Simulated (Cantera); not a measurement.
A closed system holds: 1 mol CH₃SiH₃, 0.38 mol CH₄, 380 mol H₂.

Equilibrium computed with Cantera from the NASA thermochemical tables; the gas is ideal and each condensed phase is pure. Candidate condensed phases: C, C₆H₆, C₇H₈, C₈H₁₈, Si, SiC; 87 gas species. The feed counts by its element totals alone. Equilibrium is a limit: real reactors are often held back by kinetics, nucleation or transport.

Stable condensed phases, one row left out:

```
T in K \ P in Pa
            100    320   1000   3200  10000  32000 100000
   1625       A      A      A      A      A      A      B
   1550       A      A      A      A      A      A      B
   1475       A      A      A      A      A      A      B
   1400       A      A      A      A      A      B      B
   1325       A      A      A      A      A      B      B
   1250       A      A      A      A      B      B      B
   1100       A      A      A      B      B      B      B
   1025       A      A      A      B      B      B      B
    950       A      A      B      B      B      B      B
```

A: C + SiC; B: SiC.

**Question.** Give the row for 1175 K.

**Answer.** 100: C + SiC; 320: C + SiC; 1000: C + SiC; 3200: C + SiC; 10000: SiC; 32000: SiC; 100000: SiC.
